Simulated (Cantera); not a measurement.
A perfectly stirred reactor is fed with C2H4 : O2 : N2 : H2O = 1 : 5.56 : 20.9 : 3.4 (molar parts), equivalence ratio 0.54, at 1.01 bar; it is adiabatic with a 700 K inlet, and is followed from long to short residence time, starting on the burning branch (τ in s: 0.17, 0.066, 0.026, 0.01, 0.0042, 0.0017, 0.00066, 0.00026, 0.0001, 4.2e-05, 1.7e-05, 6.6e-06).

Model: GRI-Mech 3.0 (53 species, 325 reactions), integrated in Cantera. GRI-Mech 3.0 was tuned for natural gas; its chemistry of ethylene as a main component is partial and can be far from experiment.

One state of this run: T (K) = 1830; x C2H4 = 9.68e-6; x O2 = 0.0827; x H2O = 0.173; x NO2 = 2.22e-8; x CH2 = 4.79e-8; x CH2CO = 4.86e-6; x H2O2 = 1.44e-7. x: mole fraction; the columns are a selection and need not sum to one.

### Question
Which value of τ (s) does it belong to?
A) 0.026
B) 0.00026
C) 1.7e-5
D) 0.0017

### Answer
A, 0.026
